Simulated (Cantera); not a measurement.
A perfectly stirred reactor is fed with C₂H₄ : O₂ : N₂ = 0.0035 : 0.0064 : 1 (molar parts), at 0.650 bar; it is held at 1198 K, and followed from long to short residence time.

Cantera simulation using GRI-Mech 3.0 (53 species, 325 reactions); the numbers are that mechanism's predictions, not measurements. GRI-Mech 3.0 was tuned for natural gas; its chemistry of ethylene as a main component is partial and can be far from experiment.

### Question
What does this change do: N2 1 to 0.23 parts?

### Answer
```csv
quantity,before,after
x(C₂H₄) at τ = 18.0 s,5.40e-5,0.000215
x(O₂) at τ = 18.0 s,0.000123,0.000290
x(CH₃) at τ = 18.0 s,1.47e-6,3.38e-6
x(O) at τ = 18.0 s,5.76e-9,7.71e-9
x(NO) at τ = 18.0 s,1.08e-8,1.78e-9
x(C₂H₄) at τ = 53.0 ms,0.000521,0.00166
x(O₂) at τ = 53.0 ms,0.00173,0.00479
x(CH₃) at τ = 53.0 ms,1.80e-5,4.43e-5
x(O) at τ = 53.0 ms,7.59e-7,1.13e-6
x(NO) at τ = 53.0 ms,6.07e-8,1.85e-8
```
The temperature is held fixed by assumption; the heat of reaction is taken as removed at once.
